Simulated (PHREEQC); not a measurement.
Part of a PHREEQC output (ion-association model, phreeqc.dat) (species under 1e-09 mol/kgw left out):

```
Initial solution 1.

-----------------------------Solution composition------------------------------

	Elements           Molality       Moles

	C(4)              1.300e-02   1.300e-02
	Na                3.160e-02   3.160e-02
	Si                2.800e-03   2.800e-03
	Tma               1.300e-03   1.300e-03

----------------------------Description of solution----------------------------

                                       pH  =  10.104      Charge balance
                                       pe  =   4.000
    Specific Conductance (µS/cm,  90°C)  = 7369
                        Density (g/cm³)  =   0.96715
                               Volume (L)  =   1.03600
                        Activity of water  =   0.999
                 Ionic strength (mol/kgw)  =   2.704e-02
                       Mass of water (kg)  =   1.000e+00
                 Total alkalinity (eq/kg)  =   3.290e-02
                       Total CO2 (mol/kg)  =   1.300e-02
                       Temperature (°C)  =  90.00
                  Electrical balance (eq)  =   5.666e-15
 Percent error, 100*(Cat-|An|)/(Cat+|An|)  =   0.00
                               Iterations  =   7
                                  Total H  = 1.110288e+02
                                  Total O  = 5.556243e+01

----------------------------Distribution of species----------------------------

                                               Log       Log       Log    mole V
   Species          Molality    Activity  Molality  Activity     Gamma  cm³/mol

   OH-             6.011e-03   4.994e-03    -2.221    -2.302    -0.080     -4.94
   H2O             5.551e+01   9.992e-01     1.744    -0.000     0.000     18.66
C(4)          1.300e-02
   NaCO3-          8.589e-03   7.179e-03    -2.066    -2.144    -0.078     -1.42
   CO3-2           2.674e-03   1.354e-03    -2.573    -2.868    -0.296    -10.47
   HCO3-           1.725e-03   1.455e-03    -2.763    -2.837    -0.074     25.45
   NaHCO3          1.160e-05   1.168e-05    -4.935    -4.933     0.003      1.80
   CO2             2.723e-07   2.740e-07    -6.565    -6.562     0.003     38.10
Na            3.160e-02
   Na+             2.300e-02   1.930e-02    -1.638    -1.714    -0.076      0.41
   NaCO3-          8.589e-03   7.179e-03    -2.066    -2.144    -0.078     -1.42
   NaHCO3          1.160e-05   1.168e-05    -4.935    -4.933     0.003      1.80
Si            2.800e-03
   H3SiO4-         2.499e-03   2.085e-03    -2.602    -2.681    -0.079     27.14
   H4SiO4          2.371e-04   2.386e-04    -3.625    -3.622     0.003     49.08
   H2SiO4-2        6.379e-05   3.230e-05    -4.195    -4.491    -0.296     (0)
Tma           1.300e-03
   Tma+            1.300e-03   1.085e-03    -2.886    -2.965    -0.079     (0)

------------------------------Saturation indices-------------------------------

  Phase               SI** log IAP   log K(363 K,   1 atm)

  Chalcedony       -0.69     -3.62   -2.93  SiO2
  CO2(g)           -4.62     -6.56   -1.94  CO2
  H2(g)           -28.47    -31.59   -3.12  H2
  H2O(g)           -0.16     -0.00    0.16  H2O
  O2(g)            -8.87    -11.98   -3.11  O2
  Quartz           -0.43     -3.62   -3.19  SiO2
  SiO2(a)          -1.35     -3.62   -2.27  SiO2

**For a gas, SI = log10(fugacity). Fugacity = pressure * phi / 1 atm.
  For ideal gases, phi = 1.
```

What share of the C does its main species hold, and what mean charge does dissolved C carry?

NaCO3- holds 66 % of the C; over all its species the charge per C is -1.20.

This is a speciation only: nothing precipitates in the calculation. (CH3)4N+ isn't in the database: it is added as a free cation with an ion size of 4 Å. At this temperature some constants are extrapolated from 25 °C, and those without enthalpy data are left unchanged. Rows of some solids may be left out of the saturation table. The pe isn't typed and stays at its default of 4, so the indices of metals, sulfur and redox gases mean little. The printed conductance leaves out ions that have no diffusion coefficient in the database. Solids whose constants lack an enthalpy keep their 25 °C log K in the table.
